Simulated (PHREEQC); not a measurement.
Part of a PHREEQC output (ion-association model, wateq4f.dat) (species under 1e-09 mol/kgw left out):

```
Initial solution 1.

-----------------------------Solution composition------------------------------

	Elements           Molality       Moles

	Cd                2.600e-04   2.600e-04
	Mn(2)             1.300e-01   1.300e-01
	N(5)              2.605e-01   2.605e-01

----------------------------Description of solution----------------------------

                                       pH  =   5.756      Charge balance
                                       pe  =   4.000
                        Activity of water  =   0.993
                 Ionic strength (mol/kgw)  =   3.817e-01
                       Mass of water (kg)  =   1.000e+00
                 Total alkalinity (eq/kg)  =   1.023e-14
                       Temperature (°C)  =  40.00
                  Electrical balance (eq)  =   5.906e-12
 Percent error, 100*(Cat-|An|)/(Cat+|An|)  =   0.00
                               Iterations  =   5
                                  Total H  = 1.110124e+02
                                  Total O  = 5.628778e+01

----------------------------Distribution of species----------------------------

                                               Log       Log       Log    mole V
   Species          Molality    Activity  Molality  Activity     Gamma  cm³/mol

   H+              2.281e-06   1.754e-06    -5.642    -5.756    -0.114      0.00
   OH-             2.505e-08   1.622e-08    -7.601    -7.790    -0.189     (0)
   H2O             5.551e+01   9.935e-01     1.744    -0.003     0.000     18.16
Cd            2.600e-04
   Cd+2            2.363e-04   6.499e-05    -3.627    -4.187    -0.561     (0)
   CdNO3+          2.373e-05   1.719e-05    -4.625    -4.765    -0.140     (0)
   CdOH+           1.219e-08   8.829e-09    -7.914    -8.054    -0.140     (0)
Mn(2)         1.300e-01
   Mn+2            1.270e-01   3.327e-02    -0.896    -1.478    -0.582     (0)
   Mn(NO3)2        3.019e-03   3.296e-03    -2.520    -2.482     0.038     (0)
   MnOH+           2.243e-06   1.552e-06    -5.649    -5.809    -0.160     (0)
N(5)          2.605e-01
   NO3-            2.545e-01   1.603e-01    -0.594    -0.795    -0.201     (0)
   Mn(NO3)2        3.019e-03   3.296e-03    -2.520    -2.482     0.038     (0)
   CdNO3+          2.373e-05   1.719e-05    -4.625    -4.765    -0.140     (0)

------------------------------Saturation indices-------------------------------

  Phase               SI** log IAP   log K(313 K,   1 atm)

  Birnessite      -14.06     29.54   43.60  MnO2
  Cd(gamma)       -25.14    -12.19   12.95  Cd
  Cd(OH)2          -6.33      7.32   13.65  Cd(OH)2
  Cd(OH)2(a)       -5.68      7.32   13.00  Cd(OH)2
  CdMetal         -25.05    -12.19   12.86  Cd
  H2(g)           -19.51    -22.72   -3.21  H2
  H2O(g)           -1.14     -0.00    1.14  H2O
  Hausmannite      -7.89     49.60   57.50  Mn3O4
  Manganite        -5.56     19.78   25.34  MnOOH
  Monteponite      -5.58      7.32   12.90  CdO
  Nsutite         -13.02     29.54   42.56  MnO2
  O2(g)           -39.34    -42.33   -2.98  O2
  Pyrochroite      -5.17     10.03   15.20  Mn(OH)2
  Pyrolusite       -9.55     29.54   39.09  MnO2

**For a gas, SI = log10(fugacity). Fugacity = pressure * phi / 1 atm.
  For ideal gases, phi = 1.
```

Q: What share of the Mn does its main species hold, and what mean charge does dissolved Mn carry?

A: Mn+2 holds 98 % of the Mn; over all its species the charge per Mn is 1.95.

Precipitation was switched off in this run. Away from 25 °C the constants follow the database's enthalpies or fits; those with neither stay at their 25 °C values. Rows of some solids may be left out of the saturation table. The pe isn't typed and stays at its default of 4, so the indices of metals, sulfur and redox gases mean little. Solids whose constants lack an enthalpy keep their 25 °C log K in the table.
